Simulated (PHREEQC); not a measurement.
Consider water at 25 °C with 0.0021 mol/kgw AgF, 2.6e-06 mol/kgw Na2SiF6 and 0.00058 mol/kgw CuSO4. Closed to the air; pH follows from the charge balance.

Model: ion-association model, wateq4f.dat, run in PHREEQC.

Each row changes one thing in this solution. No solid was allowed to form.

| case | pH | HF (mol/kgw) | AgF (mol/kgw) | HF2- (mol/kgw) | NaF (mol/kgw) | AgOH (mol/kgw) | SI of Quartz (SiO2) |
|---|---|---|---|---|---|---|---|
| as made | 5.45 | 1.04e-5 | 8.58e-6 | 8.29e-8 | 5.39e-9 | 5.41e-10 | -1.60 |
| temperature from 25 to 5 °C | 5.40 | 8.28e-6 | 1.22e-5 | 5.38e-8 | 5.42e-9 | 4.83e-10 | -1.29 |
| AgF from 0.0021 to 0.00231 mol/kgw | 5.47 | 1.08e-5 | 1.03e-5 | 9.53e-8 | 5.90e-9 | 6.23e-10 | -1.60 |
| diluted 5-fold with water | (withheld) | 1.33e-6 | 3.77e-7 | 2.15e-9 | 2.35e-10 | 1.85e-10 | -2.30 |
| AgF from 0.0021 to 0.00315 mol/kgw | (withheld) | 1.25e-5 | 1.89e-5 | 1.50e-7 | 7.94e-9 | 9.89e-10 | -1.60 |
| 3.6e-05 mol/kgw Ba(NO3)2 added | 5.45 | 1.04e-5 | 8.57e-6 | 8.29e-8 | 5.38e-9 | 5.41e-10 | -1.60 |
| CuSO4 left out | (withheld) | 7.66e-6 | 9.08e-6 | 6.17e-8 | 5.66e-9 | 7.75e-10 | -1.60 |
| diluted 2-fold with water | 5.53 | 4.44e-6 | 2.26e-6 | 1.79e-8 | 1.41e-9 | 3.32e-10 | -1.91 |

Problem. Fill in the missing entries.

Solution. 
- diluted 5-fold with water, pH: 5.66
- AgF from 0.0021 to 0.00315 mol/kgw, pH: 5.54
- CuSO4 left out, pH: 5.59

Some of these states are supersaturated (in Brochantite, Antlerite, Barite, for instance). Constants without temperature data keep their 25 °C values here. SiF6-2 is the database's only silicon fluoride.
